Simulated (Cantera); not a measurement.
Predominance diagram of V at 775 K against the partial pressures of O2 and N2 (log10, bar). Cantera with NASA thermochemical tables; ideal gases at 1 bar, condensed phases pure. Candidates: V(s), VN(s), VO(s), V2O3(s), V2O4(s), V2O5(s). Only these pure phases compete in this equilibrium. VN, VO: taken at fixed stoichiometry. Not in the tables: V3O5 to V6O13, V2N.

```
log p(N2) \ log p(O2)
        columns: -41, -38.8, -36.6, -34.4, -32.2, -29.9, -27.7, -25.5, -23.3, -21.1, -18.9, -16.7, -14.5, -12.3, -10.1, -7.8, -5.6, -3.4, -1.2, 1
      0  A A A A A B B B B B C C C C C C D D D D
   -1.6  A A A A B B B B B B C C C C C C D D D D
   -3.2  A A A A B B B B B B C C C C C C D D D D
   -4.8  A A A B B B B B B B C C C C C C D D D D
   -6.4  A A A B B B B B B B C C C C C C D D D D
     -8  A A B B B B B B B B C C C C C C D D D D
   -9.6  A A B B B B B B B B C C C C C C D D D D
  -11.2  A B B B B B B B B B C C C C C C D D D D
  -12.8  E B B B B B B B B B C C C C C C D D D D
  -14.4  E B B B B B B B B B C C C C C C D D D D
    -16  E B B B B B B B B B C C C C C C D D D D
```

A: VN(s); B: V2O3(s); C: V2O4(s); D: V2O5(s); E: VO(s).
